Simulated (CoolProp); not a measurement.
A single-stage vapour-compression cycle with the fluid: evaporating at 282.15 K (dew point), condensing at 323.15 K (bubble point), superheat 0 K, subcooling 8 K, compressor efficiency 0.9, no pressure losses. The same conditions are run with several fluids, on thermodynamics alone (safety and materials aside).

Values from CoolProp's reference Helmholtz-energy equation of state of each fluid (R227EA: Lemmon 2016; R1132(E): Akasaka 2024; R134a: Tillner-Roth 1994; R114: Platzer 1990; CF3OCH3 (HFE-143m): Akasaka 2012; the fluoroketone C6F12O (FK-5-1-12): McLinden 2015). The equations of Platzer and Polt are older, rougher fits.

```tsv
fluid	cooling COP	pressure ratio	discharge temperature (K)	refrigerating effect (kJ/kg)	volumetric capacity (kJ/m³)
R227EA	?	3.39	323.2	81.0	1750
R1132(E)	4.91	2.82	341.1	176	?
R134a	?	3.29	329.5	144	2830
R114	5.39	3.60	323.1	101	957
CF3OCH3 (HFE-143m)	5.26	3.22	325.9	142	2390
the fluoroketone C6F12O (FK-5-1-12)	4.98	5.34	323.1	?	169
```

Task: Complete the blanks.

Result: 
- R227EA, cooling COP: 4.99
- R1132(E), volumetric capacity (kJ/m³): 6220
- R134a, cooling COP: 5.27
- the fluoroketone C6F12O (FK-5-1-12), refrigerating effect (kJ/kg): 62.8

The compression ends wet for: R227EA; R114; the fluoroketone C6F12O (FK-5-1-12).
